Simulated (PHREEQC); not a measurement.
## Reverse-osmosis reject

A made-up water analysis in mmol/kgw, 55 °C, pH 6.85:

```json
[
 {"constituent": "Na", "mmol/kgw": "78.2"},
 {"constituent": "K", "mmol/kgw": "2.21"},
 {"constituent": "Ca", "mmol/kgw": "13.2"},
 {"constituent": "Mg", "mmol/kgw": "3.31"},
 {"constituent": "Cl", "mmol/kgw": "87.1"},
 {"constituent": "S(6)", "mmol/kgw": "13.8"},
 {"constituent": "Alkalinity (meq/kgw)", "mmol/kgw": "1.19"},
 {"constituent": "Ba", "mmol/kgw": "0.02"},
 {"constituent": "Br", "mmol/kgw": "0.122"},
 {"constituent": "Si", "mmol/kgw": "1.37"}
]
```

Valence states are taken as typed.

Equilibrium calculation in PHREEQC: Pitzer model, pitzer.dat.

This is a speciation only: nothing precipitates in the calculation.

**Question.** What specific conductance, charge-balance error does the model give?

**Answer.** specific conductance 20000 µS/cm; charge-balance error -1.1 %.

**Question.** In which forms is C present?

**Answer.** HCO3- 83 %, CO2 17 % of the C.

The solution is supersaturated, for example in Barite, so a real one may precipitate; this is no full list. Away from 25 °C the constants follow the database's enthalpies or fits; those with neither stay at their 25 °C values.
